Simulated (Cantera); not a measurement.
An isothermal, constant-pressure homogeneous reactor starts with CH₄ : H₂O : H₂ = 1 : 2.9 : 0.08 (molar parts), at 1425 K and 1.38 atm. Integrator tolerance rtol = 1e-08.

Computed with Cantera and GRI-Mech 3.0 (53 species, 325 reactions).

Task: What does this change do: temperature 1425 to 1550 K?

Result: 
```
quantity                                            before                                    after
-----------------  ---------------------------------------  ---------------------------------------
x(CH₄) at 2.00 s     0.116 (gas-phase equilibrium 1.69e-6)   0.0404 (gas-phase equilibrium 3.63e-7)
x(H₂O) at 2.00 s       0.637 (gas-phase equilibrium 0.286)      0.447 (gas-phase equilibrium 0.291)
x(H₂) at 2.00 s        0.189 (gas-phase equilibrium 0.546)      0.394 (gas-phase equilibrium 0.542)
x(CH₂O) at 2.00 s  1.17e-6 (gas-phase equilibrium 4.67e-8)  4.84e-7 (gas-phase equilibrium 4.62e-8)
x(H₂O₂) at 2.00 s    <1e-12 (gas-phase equilibrium <1e-12)    <1e-12 (gas-phase equilibrium <1e-12)
```

Task: What does this change do: temperature 1425 to 1698 K?

Result: 
| quantity | before | after |
|---|---|---|
| x(CH₄) at 2.00 s | 0.116 (gas-phase equilibrium 1.69e-6) | 0.00414 (gas-phase equilibrium 7.88e-8) |
| x(H₂O) at 2.00 s | 0.637 (gas-phase equilibrium 0.286) | 0.303 (gas-phase equilibrium 0.295) |
| x(H₂) at 2.00 s | 0.189 (gas-phase equilibrium 0.546) | 0.528 (gas-phase equilibrium 0.538) |
| x(CH₂O) at 2.00 s | 1.17e-6 (gas-phase equilibrium 4.67e-8) | 1.22e-7 (gas-phase equilibrium 4.58e-8) |
| x(H₂O₂) at 2.00 s | <1e-12 (gas-phase equilibrium <1e-12) | 1.97e-12 (gas-phase equilibrium 1.84e-12) |

Task: What does this change do: H2O 2.9 to 1.5 parts?

Result: 
```
quantity                                            before                                    after
-----------------  ---------------------------------------  ---------------------------------------
x(CH₄) at 2.00 s     0.116 (gas-phase equilibrium 1.69e-6)    0.175 (gas-phase equilibrium 1.50e-5)
x(H₂O) at 2.00 s       0.637 (gas-phase equilibrium 0.286)     0.485 (gas-phase equilibrium 0.0965)
x(H₂) at 2.00 s        0.189 (gas-phase equilibrium 0.546)      0.258 (gas-phase equilibrium 0.685)
x(CH₂O) at 2.00 s  1.17e-6 (gas-phase equilibrium 4.67e-8)  7.04e-7 (gas-phase equilibrium 8.85e-8)
x(H₂O₂) at 2.00 s    <1e-12 (gas-phase equilibrium <1e-12)    <1e-12 (gas-phase equilibrium <1e-12)
```
